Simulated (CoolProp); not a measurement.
A single-stage vapour-compression cycle with the fluid: evaporating at 218.15 K (dew point), condensing at 273.15 K (bubble point), superheat 8 K, subcooling 0 K, compressor efficiency 0.7, no pressure losses. The same conditions are run with several fluids, on thermodynamics alone (safety and materials aside).

The numbers come from the reference Helmholtz-energy equation of state of each fluid (dimethyl ether: Wu 2011; CH2F2 (R32): Tillner-Roth 1997; R410A: Lemmon 2003; nitrous oxide: Lemmon 2006; R1234ze(E): Thol 2016; R13: Platzer 1990) in CoolProp. The equations of Platzer and Polt are older, rougher fits. Blends and air are pseudo-pure fits.

Q: Rank dimethyl ether, CH2F2 (R32), R410A, nitrous oxide, R1234ze(E), R13 by cooling COP, highest first.

A: dimethyl ether (2.26), R1234ze(E) (2.20), R410A (2.14), CH2F2 (R32) (2.12), nitrous oxide (1.92), R13 (1.84)

| fluid | pressure ratio | discharge temperature (K) | refrigerating effect (kJ/kg) | volumetric capacity (kJ/m³) |
|---|---|---|---|---|
| dimethyl ether | 12.1 | 350.3 | 385 | 210 |
| CH2F2 (R32) | 9.55 | 397.4 | 301 | 734 |
| R410A | 9.54 | 352.2 | 204 | 683 |
| nitrous oxide | 5.89 | 376.3 | 234 | 3130 |
| R1234ze(E) | 14.0 | 312.9 | 151 | 143 |
| R13 | 5.73 | 315.3 | 81.8 | 1710 |
